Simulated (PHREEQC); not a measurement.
Predominance of As at 25 °C: total As 9e-08 mol/kgw, F 0.083, in an inert sodium salt; pH is set by adding NaOH or an inert acid, and the ionic strength runs from 0.25 to 0.40 mol/kgw over the map. No CO2 enters from the air. The second axis is pe, inside the stability field of water, with full redox equilibrium. Only these solids could form: Arsenolite, As_native.  Each point names the form that holds most of the As.

All values are PHREEQC results (ion-association model, wateq4f.dat), not measurements.

Task: At pe = -11.5, how does the predominant form change with pH (grid from 12 to 13, step 1)?

Result: As_native (solid) at pH 12; H2AsO3- at pH 13.

Task: At pe = 0.5, how does the predominant form change with pH (grid from 1 to 13, step 1)?

Result: As_native (solid) at pH 1; H3AsO3 (aq) at pH 2 to 6; HAsO4-2 at pH 7 to 10; AsO4-3 at pH 11 to 13.

Phases and species missing from the database can't appear, and slow reactions may keep a real system off this map.
